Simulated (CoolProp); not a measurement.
A simple Rankine cycle with R1234yf: condensing at 299.15 K, boiler at 2.46 MPa, turbine inlet 409 K, turbine efficiency 0.65, pump efficiency 0.7, no recuperator. Each further row changes one setting.

Values from CoolProp's reference Helmholtz-energy equation of state, Lemmon 2022.

```csv
case,thermal efficiency (%),net work (kJ/kg),heat in (kJ/kg),turbine exit temperature (K),volume ratio over the turbine
as stated,(withheld),(withheld),243,(withheld),3.71
condensing temperature 291.15 K,8.4,21.2,254,(withheld),(withheld)
boiler pressure 1.72 MPa,(withheld),13.8,251,(withheld),(withheld)
turbine efficiency 0.55,6.0,14.6,243,378.6,3.75
```

Fill in the missing entries.


- as stated, thermal efficiency (%): 7.3
- as stated, net work (kJ/kg): 17.7
- as stated, turbine exit temperature (K): 375.8
- condensing temperature 291.15 K, turbine exit temperature (K): 370.9
- condensing temperature 291.15 K, volume ratio over the turbine: 4.67
- boiler pressure 1.72 MPa, thermal efficiency (%): 5.5
- boiler pressure 1.72 MPa, turbine exit temperature (K): 387.1
- boiler pressure 1.72 MPa, volume ratio over the turbine: 2.50
